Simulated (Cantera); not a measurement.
A perfectly stirred reactor is fed with 2.13 % C₂H₄, 0.873 % O₂, 97.0 % N₂, equivalence ratio 7.3, at 0.987 atm; it is held at 1173 K, and followed from long to short residence time.

Computed with Cantera and GRI-Mech 3.0 (53 species, 325 reactions). GRI-Mech 3.0 was tuned for natural gas; its chemistry of ethylene as a main component is partial and can be far from experiment. GRI-Mech 3.0 stops at C3 and has no aromatics, soot or wall deposition, so with more carbon than oxygen in the feed, carbon stays in small species such as C2H2 where larger ones or solid carbon would form.

x: mole fraction; the columns are a selection and need not sum to one.

```tsv
τ (s)	x C₂H₄	x O₂	x C₂H	x C₂H₆	x NO	x CH₃	x CO₂
0.86	0.00558	0.000309	9.63e-11	8.22e-5	1.51e-10	6.84e-6	0.000393
0.22	0.00768	0.000577	1.90e-10	0.000142	3.04e-10	1.27e-5	0.000375
0.059	0.0102	0.00107	3.69e-10	0.000226	5.83e-10	2.25e-5	0.000349
0.015	0.0129	0.00201	7.13e-10	0.000311	1.04e-9	3.89e-5	0.000283
0.0040	0.0151	0.00343	(withheld)	0.000325	1.52e-9	6.09e-5	0.000193
0.0010	0.0173	0.00527	(withheld)	0.000249	1.63e-9	8.68e-5	0.000101
0.00027	0.0193	0.00709	(withheld)	0.000127	9.07e-10	0.000101	3.54e-5
```

### Question
Complete the blanks.

### Answer

- 0.0040, x C₂H: 1.23e-9
- 0.0010, x C₂H: 1.70e-9
- 0.00027, x C₂H: 1.25e-9
